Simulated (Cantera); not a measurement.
Cantera with NASA thermochemical tables; ideal gases at 1 bar, condensed phases pure. Values are per mole of reaction as written; species without (g) are pure solids or liquids, kept so even where they would boil at 1 bar.

Sr + 2 NH4Cl = SrCl2 + 4 H2(g) + N2(g)

```
T (K)  ΔH° (kJ)  ΔS° (J/K)  ΔG° (kJ)  log10 K
-----  --------  ---------  --------  -------
423           …          …         …        …
448           …          …         …        …
473      -207.7      567.4    -476.1    52.57
498      -207.1      568.5    -490.3    51.42
523           …          …         …        …
548      -206.4      569.9    -518.7    49.44
573      -206.3      570.1    -533.0    48.58
598      -206.3      570.2    -547.2    47.80
623      -206.4      570.0    -561.5    47.08
648      -206.6      569.7    -575.7    46.41
673           …          …         …        …
```

Task: What belongs in the gaps?

Result: 
- 423, ΔH° (kJ): -199.4
- 423, ΔS° (J/K): 585.5
- 423, ΔG° (kJ): -447.1
- 423, log10 K: 55.21
- 448, ΔH° (kJ): -199.9
- 448, ΔS° (J/K): 584.4
- 448, ΔG° (kJ): -461.7
- 448, log10 K: 53.83
- 523, ΔH° (kJ): -206.7
- 523, ΔS° (J/K): 569.3
- 523, ΔG° (kJ): -504.5
- 523, log10 K: 50.38
- 673, ΔH° (kJ): -206.9
- 673, ΔS° (J/K): 569.1
- 673, ΔG° (kJ): -590.0
- 673, log10 K: 45.79
